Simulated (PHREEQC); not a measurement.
Predominance of Fe at 25 °C: total Fe 0.0005 mol/kgw, Cl 0.00047, in an inert sodium salt; pH is set by adding NaOH or an inert acid, and the ionic strength runs from 0.0041 to 0.14 mol/kgw over the map. No CO2 enters from the air. The second axis is pe, inside the stability field of water, with full redox equilibrium. The run lets Goethite, Magnetite precipitate or redissolve, and no other solid.  Each point names the form that holds most of the Fe.

Model: ion-association model, wateq4f.dat, run in PHREEQC.

Q: Which form predominates at each of these points? (1) pH 2, pe 3.5 (Eh 0.21 V); (2) pH 8, pe -4 (Eh -0.24 V); (3) pH 2, pe 6.5 (Eh 0.38 V); (4) pH 7, pe 6.5 (Eh 0.38 V); (5) pH 7, pe 9.5 (Eh 0.56 V); (6) pH 8, pe -5.5 (Eh -0.33 V).

A: (1) Fe+2; (2) Magnetite (solid); (3) Fe+2; (4) Goethite (solid); (5) Goethite (solid); (6) Magnetite (solid).

Phases and species missing from the database can't appear, and slow reactions may keep a real system off this map.  Solid Fe(OH)2 and iron metal are not in the database. Bromine and chlorine redox is not in the database.
